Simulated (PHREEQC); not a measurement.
## Acid mine or pickling water

Synthetic water in mg/kgw, 25 °C, pH 2.08, pe 8.4: Na 102; K 3.47; Ca 257; Mg 1.12; Cl 107; S(6) as SO4 1530; Ni 4.12; Ba 0.386; Cu(2) 1.52.

Valence states are taken as typed.

All values are PHREEQC results (ion-association model, wateq4f.dat), not measurements.

Each row changes one thing in this solution. No solid was allowed to form.

```json
[
 {"case": "as made", "ionic strength (mol/kgw)": "0.0382", "SO4-2 (mol/kgw)": "0.00924", "HSO4- (mol/kgw)": "0.00444", "Ca+2 (mol/kgw)": "0.00431", "CaSO4 (mol/kgw)": "0.00198", "CaHSO4+ (mol/kgw)": "0.000117", "SI of Gypsum (CaSO4:2H2O)": "-0.42", "SI of Barite (BaSO4)": "+1.45"},
 {"case": "temperature from 25 to 85 °C at the same typed pH", "ionic strength (mol/kgw)": "0.0318", "SO4-2 (mol/kgw)": "(withheld)", "HSO4- (mol/kgw)": "0.00968", "Ca+2 (mol/kgw)": "0.00464", "CaSO4 (mol/kgw)": "0.00150", "CaHSO4+ (mol/kgw)": "0.000265", "SI of Gypsum (CaSO4:2H2O)": "-0.56", "SI of Barite (BaSO4)": "+0.80"},
 {"case": "all concentrations times 4 at the same typed pH", "ionic strength (mol/kgw)": "0.127", "SO4-2 (mol/kgw)": "0.0365", "HSO4- (mol/kgw)": "(withheld)", "Ca+2 (mol/kgw)": "0.0132", "CaSO4 (mol/kgw)": "0.0117", "CaHSO4+ (mol/kgw)": "0.000766", "SI of Gypsum (CaSO4:2H2O)": "+0.36", "SI of Barite (BaSO4)": "+2.17"}
]
```

**Question.** Fill in the missing entries.

**Answer.** 
- temperature from 25 to 85 °C at the same typed pH, SO4-2 (mol/kgw): 0.00436
- all concentrations times 4 at the same typed pH, HSO4- (mol/kgw): 0.0134

Complexes and solids missing from the database can't appear. Some of these states are supersaturated (in Barite, Gypsum, for instance). Constants without temperature data keep their 25 °C values here.
